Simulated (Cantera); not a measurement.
Standard-state values (1 bar) from the NASA 1993 polynomials, evaluated with Cantera. Values are per mole of reaction as written; species without (g) are pure solids or liquids, kept so even where they would boil at 1 bar. VN, VO: taken at fixed stoichiometry.

3 N2O(g) + 3 V2O4 → 6 VN + 5 O3(g)

```tsv
T (K)	ΔH° (kJ)	ΔS° (J/K)	ΔG° (kJ)	log10 K	condensed phases
300	3442.8	447.9	3308.4	-576.04	V2O4(s), VN(s)
1350	___	___	___	___	V2O4(s), VN(s)
1450	3359.0	290.5	2937.8	-105.83	V2O4(s), VN(s)
1550	3354.7	287.6	2908.9	-98.03	V2O4(s), VN(s)
1650	___	___	___	___	V2O4(s), VN(s)
1750	3348.1	283.6	2851.9	-85.12	V2O4(s), VN(s)
1850	___	___	___	___	V2O4(l), VN(s)
1950	2995.2	89.6	2820.5	-75.55	V2O4(l), VN(s)
2050	2985.5	84.8	2811.8	-71.64	V2O4(l), VN(s)
```

Q: Complete the blanks.

A: 
- 1350, ΔH° (kJ): 3363.8
- 1350, ΔS° (J/K): 293.9
- 1350, ΔG° (kJ): 2967.1
- 1350, log10 K: -114.80
- 1650, ΔH° (kJ): 3351.0
- 1650, ΔS° (J/K): 285.3
- 1650, ΔG° (kJ): 2880.3
- 1650, log10 K: -91.18
- 1850, ΔH° (kJ): 3006.5
- 1850, ΔS° (J/K): 95.6
- 1850, ΔG° (kJ): 2829.7
- 1850, log10 K: -79.90
